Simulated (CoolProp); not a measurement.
A single-stage vapour-compression cycle with the fluid: evaporating at 326.15 K (dew point), condensing at 346.15 K (bubble point), superheat 8 K, subcooling 8 K, compressor efficiency 0.65, no pressure losses. The same conditions are run with several fluids, on thermodynamics alone (safety and materials aside).

The numbers come from the reference Helmholtz-energy equation of state of each fluid (c-C4F8 (RC318): Platzer 1990; ethanol: Schroeder 2014; R141b: Lemmon 2006; acetone: Lemmon 2006; isobutane: Bücker 2006; R11: Jacobsen 1992) in CoolProp. The equations of Platzer and Polt are older, rougher fits.

```
fluid           cooling COP  pressure ratio  discharge temperature (K)  refrigerating effect (kJ/kg)  volumetric capacity (kJ/m³)
--------------  -----------  --------------  -------------------------  ----------------------------  ---------------------------
c-C4F8 (RC318)         9.81            1.63                      350.0                          83.0                         5010
ethanol                10.3            2.40                      386.8                           867                          494
R141b                  10.4            1.76                      360.5                           205                         1830
acetone                10.4            1.92                      368.5                           490                          976
isobutane              9.97            1.57                      354.8                           279                         5060
R11                    10.3            1.71                      363.0                           164                         2230
```
